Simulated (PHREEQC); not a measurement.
0.093 mol of Quartz (SiO2) reacts with 1 kg of water at 25 °C by the database's rate law, with 40 m² per mol, salt factor 1. Oxygen is held at 0.21 atm. CO2 is held at log p = -1.5 (atm). No other solid was allowed to form.

Computed with PHREEQC (ion-association model, phreeqc.dat).

| time (s) | pH | dissolved Si (mol/kgw) | SI of Quartz |
|---|---|---|---|
| 50000 | 4.66 | 3.78e-9 | -4.44 |
| 79200 | 4.66 | 5.99e-9 | -4.24 |
| 126000 | 4.66 | 9.52e-9 | -4.04 |
| 315000 | 4.66 | 2.38e-8 | -3.64 |
| 500000 | 4.66 | 3.78e-8 | -3.44 |
| 792000 | 4.66 | 5.98e-8 | -3.24 |
| 1990000 | 4.66 | 1.50e-7 | -2.84 |
| 3150000 | 4.66 | 2.38e-7 | -2.64 |
| 5000000 | 4.66 | 3.77e-7 | -2.44 |
| 7920000 | 4.66 | 5.97e-7 | -2.24 |
| 1.26e7 | 4.66 | 9.47e-7 | -2.04 |
| 3.15e7 | 4.66 | 2.35e-6 | -1.65 |
| 5.00e7 | 4.66 | 3.71e-6 | -1.45 |

Species that the database lacks are ignored.
